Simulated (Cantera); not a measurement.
What does this Cantera script print?

```python
import numpy as np
import cantera as ct

gas = ct.Solution("gri30.yaml")
gas.TPX = 350, 620000, {'C2H4': 1, 'O2': 3.41, 'N2': 18.1}
inlet = ct.Reservoir(gas, clone=True)
gas.equilibrate("HP")  # start burning
reactor = ct.IdealGasConstPressureReactor(gas, energy="on", clone=False)
exhaust = ct.Reservoir(gas, clone=True)
tau = [0.24, 0.11, 0.046, 0.02, 0.0087, 0.0038, 0.0017, 0.00072, 0.00031, 0.00014, 6e-05][0]
for a, b in ((inlet, reactor), (reactor, exhaust)):
    ct.MassFlowController(a, b, mdot=lambda t: reactor.mass / tau)
net = ct.ReactorNet([reactor])
show = ['C2H4', 'O2', 'CH2O', 'H2O', 'C2H6', 'NO2', 'C2H2']

rows = []
print(f"{'tau/s':>10s}{'T/K':>9s}" + "".join(f"{s:>11s}" for s in show))
for tau in [0.24, 0.11, 0.046, 0.02, 0.0087, 0.0038, 0.0017, 0.00072, 0.00031, 0.00014, 6e-05]:
    net.initial_time = 0.0
    net.advance(30 * tau)
    before = gas.X
    net.advance(40 * tau)
    drift = np.max(np.abs(gas.X - before) / (gas.X + 1e-9))
    rows.append([gas.T, *gas[show].X, drift])
    print(f"{tau:10.3e}{gas.T:9.1f}" + "".join(f"{x:11.3e}" for x in gas[show].X))
```

Output:

```
     tau/s      T/K       C2H4         O2       CH2O        H2O       C2H6        NO2       C2H2
 2.400e-01   1980.2  7.961e-07  1.817e-02  5.232e-08  8.837e-02  2.738e-13  3.347e-07  1.517e-06
 1.100e-01   1978.9  1.565e-06  1.826e-02  1.046e-07  8.830e-02  8.698e-13  2.549e-07  2.729e-06
 4.600e-02   1976.0  3.132e-06  1.841e-02  2.161e-07  8.817e-02  3.115e-12  2.134e-07  4.712e-06
 2.000e-02   1971.1  5.753e-06  1.863e-02  4.166e-07  8.795e-02  1.009e-11  1.968e-07  7.214e-06
 8.700e-03   1963.2  1.016e-05  1.901e-02  7.879e-07  8.762e-02  3.156e-11  1.835e-07  1.036e-05
 3.800e-03   1950.7  1.747e-05  1.963e-02  1.474e-06  8.713e-02  9.700e-11  1.637e-07  1.433e-05
 1.700e-03   1932.5  2.923e-05  2.055e-02  2.693e-06  8.646e-02  2.919e-10  1.392e-07  1.934e-05
 7.200e-04   1904.1  5.083e-05  2.205e-02  5.099e-06  8.546e-02  9.890e-10  1.139e-07  2.671e-05
 3.100e-04   1864.0  9.002e-05  2.424e-02  9.601e-06  8.416e-02  3.572e-09  9.172e-08  3.754e-05
 1.400e-04   1810.4  1.652e-04  2.737e-02  1.819e-05  8.261e-02  1.400e-08  7.053e-08  5.460e-05
 6.000e-05   1720.2  3.879e-04  3.343e-02  4.263e-05  8.047e-02  9.584e-08  4.323e-08  9.482e-05
```

Computed with Cantera and GRI-Mech 3.0 (53 species, 325 reactions). GRI-Mech 3.0 was tuned for natural gas; its chemistry of ethylene as a main component is partial and can be far from experiment.
